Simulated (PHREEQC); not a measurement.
A solution holds 0.04 mol TMAH and 0.0011 mol Na2SiO3 per kg of water, at 25 °C. Closed to the air; pH follows from the charge balance.

The numbers come from PHREEQC with the ion-association model, wateq4f.dat.

Task: Give the saturation index SI = log(IAP/K) of Chalcedony (SiO2), Quartz (SiO2), SiO2(a) (SiO2), before anything precipitates. Which could form?

Result: Chalcedony -2.32; Quartz -1.90; SiO2(a) -3.16. All of them are undersaturated. (pH 12.53.)

(CH3)4N+ isn't in the database: it is added as a free cation with an ion size of 4 Å.
